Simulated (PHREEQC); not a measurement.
PHREEQC input (ion-association model, wateq4f.dat):

```
SOLUTION_SPECIES
  PO4-3 + 3H+ = H3PO4  # constants of phreeqc.dat
    -log_k 21.721
    -delta_h -10.1 kJ
SOLUTION 1
  temp 25
  units mmol/kgw
  pH 7 charge
  C(4) 3.5
  Na 42.5
  P 11
  K 22
  Cl 39
END
```

Output (species under 1e-10 mol/kgw left out):

```
Initial solution 1.

-----------------------------Solution composition------------------------------

	Elements           Molality       Moles

	C(4)              3.500e-03   3.500e-03
	Cl                3.900e-02   3.900e-02
	K                 2.200e-02   2.200e-02
	Na                4.250e-02   4.250e-02
	P                 1.100e-02   1.100e-02

----------------------------Description of solution----------------------------

                                       pH  =   8.670      Charge balance
                                       pe  =   4.000
                        Activity of water  =   0.998
                 Ionic strength (mol/kgw)  =   7.433e-02
                       Mass of water (kg)  =   1.000e+00
                 Total alkalinity (eq/kg)  =   1.450e-02
                       Total CO2 (mol/kg)  =   3.500e-03
                       Temperature (°C)  =  25.00
                  Electrical balance (eq)  =  -1.660e-12
 Percent error, 100*(Cat-|An|)/(Cat+|An|)  =  -0.00
                               Iterations  =   8
                                  Total H  = 1.110269e+02
                                  Total O  = 5.556071e+01

----------------------------Distribution of species----------------------------

                                               Log       Log       Log    mole V
   Species          Molality    Activity  Molality  Activity     Gamma  cm³/mol

   OH-             5.965e-06   4.675e-06    -5.224    -5.330    -0.106     (0)
   H+              2.552e-09   2.137e-09    -8.593    -8.670    -0.077      0.00
   H2O             5.551e+01   9.980e-01     1.744    -0.001     0.000     18.07
C(4)          3.500e-03
   HCO3-           3.257e-03   2.625e-03    -2.487    -2.581    -0.094     (0)
   CO3-2           1.366e-04   5.760e-05    -3.865    -4.240    -0.375     (0)
   NaHCO3          4.884e-05   4.968e-05    -4.311    -4.304     0.007     (0)
   NaCO3-          4.480e-05   3.610e-05    -4.349    -4.442    -0.094     (0)
   CO2             1.242e-05   1.264e-05    -4.906    -4.898     0.007     (0)
Cl            3.900e-02
   Cl-             3.900e-02   3.064e-02    -1.409    -1.514    -0.105     (0)
K             2.200e-02
   K+              2.182e-02   1.715e-02    -1.661    -1.766    -0.105     (0)
   KHPO4-          1.763e-04   1.420e-04    -3.754    -3.848    -0.094     (0)
Na            4.250e-02
   Na+             4.206e-02   3.366e-02    -1.376    -1.473    -0.097     (0)
   NaHPO4-         3.460e-04   2.788e-04    -3.461    -3.555    -0.094     (0)
   NaHCO3          4.884e-05   4.968e-05    -4.311    -4.304     0.007     (0)
   NaCO3-          4.480e-05   3.610e-05    -4.349    -4.442    -0.094     (0)
P             1.100e-02
   HPO4-2          1.029e-02   4.248e-03    -1.988    -2.372    -0.384     (0)
   NaHPO4-         3.460e-04   2.788e-04    -3.461    -3.555    -0.094     (0)
   H2PO4-          1.815e-04   1.462e-04    -3.741    -3.835    -0.094     (0)
   KHPO4-          1.763e-04   1.420e-04    -3.754    -3.848    -0.094     (0)
   PO4-3           6.558e-06   8.962e-07    -5.183    -6.048    -0.864     (0)

------------------------------Saturation indices-------------------------------

  Phase               SI** log IAP   log K(298 K,   1 atm)

  CO2(g)           -3.43     -4.90   -1.47  CO2
  H2(g)           -25.34    -28.49   -3.15  H2
  H2O(g)           -1.51     -0.00    1.51  H2O
  Halite           -4.57     -2.99    1.58  NaCl
  Nahcolite        -3.51     -4.05   -0.55  NaHCO3
  Natron           -5.88     -7.19   -1.31  Na2CO3:10H2O
  O2(g)           -32.51    -35.40   -2.89  O2
  Thermonatrite    -7.31     -7.19    0.12  Na2CO3:H2O
  Trona           -10.45    -11.24   -0.80  NaHCO3:Na2CO3:2H2O

**For a gas, SI = log10(fugacity). Fugacity = pressure * phi / 1 atm.
  For ideal gases, phi = 1.
```

This is a speciation only: nothing precipitates in the calculation. H3PO4, which wateq4f.dat lacks, is added to it with the constant of phreeqc.dat. Rows of some solids may be left out of the saturation table. The pe isn't typed and stays at its default of 4, so the indices of metals, sulfur and redox gases mean little.
